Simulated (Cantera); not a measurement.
Source: NASA polynomial tables (part measured, part estimated), evaluated in Cantera. Values are per mole of reaction as written; species without (g) are pure solids or liquids, kept so even where they would boil at 1 bar.

Between 523 and 648 K, where is each reaction favourable under standard conditions?
- 2 FeCl₃ = Cl₂(g) + 2 FeCl₂


- 2 FeCl₃ = Cl₂(g) + 2 FeCl₂: ΔG° is 25 kJ at 523 K and 16 kJ at 648 K; it stays positive (K < 1). ΔH° is 17 kJ and ΔS° 2 J/K at 648 K.
